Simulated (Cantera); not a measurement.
Standard-state values (1 bar) from the NASA 1993 polynomials, evaluated with Cantera. Values are per mole of reaction as written; species without (g) are pure solids or liquids, kept so even where they would boil at 1 bar.

Problem. Between 300 and 2000 K, where is each reaction favourable under standard conditions?
- 2 HBO2(g) + 2 H2O(g) → 3 H2O2(g) + 2 B

Solution. 
- 2 HBO2(g) + 2 H2O(g) → 3 H2O2(g) + 2 B: ΔG° is 1239 kJ at 300 K and 1450 kJ at 2000 K; it stays positive (K < 1). ΔH° is 1229 kJ and ΔS° -110 J/K at 2000 K.
